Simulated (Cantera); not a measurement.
Feed: 1 mol SiO2, a varied amount of CH4, 0.48 mol H2, 14 mol CO, at 0.690 Torr.

Method: chemical equilibrium by Gibbs-energy minimisation in Cantera with the NASA 1993 tables (ideal gas, pure condensed phases). Candidate condensed phases: C, C6H6, C7H8, C8H18, H2O, Si, SiC, SiO2; 123 gas species. Mutual solubility and eutectic melting of coexisting phases are not modelled. The tables hold silica as quartz up to 1696 K and as liquid above; real silica turns to tridymite and cristobalite and melts near 1996 K. Kinetics and transport are ignored.

Stable condensed phases, one row left out:

```
T in K \ n(CH4) in mol
         0.57 0.75 0.98  1.3  1.7  2.2  2.9
   2323     A    A    A    A    A    A    B
   2223     A    A    A    A    A    B    B
   2123     A    A    A    A    C    C    D
   1923     A    A    A    C    C    C    D
   1823     E    A    A    C    C    C    D
   1723     E    E    A    C    C    C    D
   1623     E    E    E    C    C    C    C
   1523     E    E    E    C    C    C    C
   1423     F    F    F    F    F    C    C
```

A: gas only; B: C; C: SiC; D: C + SiC; E: SiO2; F: SiC + SiO2.

Question: Give the row for 2023 K.

Answer: 0.57: gas only; 0.75: gas only; 0.98: gas only; 1.3: SiC; 1.7: SiC; 2.2: SiC; 2.9: C + SiC.
